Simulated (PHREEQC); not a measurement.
Model water analysis in mg/kgw, 40 °C, pH 6.42: Na 1640; K 136; Ca 119; Mg 407; Cl 3180; S(6) as SO4 1100; Alkalinity as HCO3 9.59; Ba 2.04; Si as SiO2 7.4; Br 0.921; B 14.7.

Valence states are taken as typed.

The numbers come from PHREEQC with the Pitzer model, pitzer.dat.

Each row changes one thing in this solution. Precipitation was switched off in this run.

```json
[
 {"case": "as made", "HCO3- (mol/kgw)": "0.000154", "CO2 (mol/kgw)": "8.57e-5", "B(OH)4- (mol/kgw)": "3.09e-6", "MgB(OH)4+ (mol/kgw)": "3.67e-7", "HSO4- (mol/kgw)": "1.93e-7", "H3SiO4- (mol/kgw)": "1.16e-7", "SI of Gypsum (CaSO4:2H2O)": "-1.03", "SI of SiO2(a) (SiO2)": "-1.36"},
 {"case": "all concentrations times 4 at the same typed pH", "HCO3- (mol/kgw)": "0.000602", "CO2 (mol/kgw)": "0.000251", "B(OH)4- (mol/kgw)": "1.78e-5", "MgB(OH)4+ (mol/kgw)": "4.69e-6", "HSO4- (mol/kgw)": "3.81e-7", "H3SiO4- (mol/kgw)": "6.72e-7", "SI of Gypsum (CaSO4:2H2O)": "-0.37", "SI of SiO2(a) (SiO2)": "-0.73"},
 {"case": "pH from 6.42 to 6.72 at the same alkalinity", "HCO3- (mol/kgw)": "0.000149", "CO2 (mol/kgw)": "4.17e-5", "B(OH)4- (mol/kgw)": "6.14e-6", "MgB(OH)4+ (mol/kgw)": "7.30e-7", "HSO4- (mol/kgw)": "9.66e-8", "H3SiO4- (mol/kgw)": "2.31e-7", "SI of Gypsum (CaSO4:2H2O)": "-1.03", "SI of SiO2(a) (SiO2)": "-1.36"},
 {"case": "Br from 0.921 to 0.461 mg/kgw", "HCO3- (mol/kgw)": "0.000154", "CO2 (mol/kgw)": "8.57e-5", "B(OH)4- (mol/kgw)": "3.09e-6", "MgB(OH)4+ (mol/kgw)": "3.67e-7", "HSO4- (mol/kgw)": "1.93e-7", "H3SiO4- (mol/kgw)": "1.16e-7", "SI of Gypsum (CaSO4:2H2O)": "-1.03", "SI of SiO2(a) (SiO2)": "-1.36"}
]
```

Complexes and solids missing from the database can't appear. Some of these states are supersaturated (in Barite, for instance). Away from 25 °C the constants follow the database's enthalpies or fits; those with neither stay at their 25 °C values.
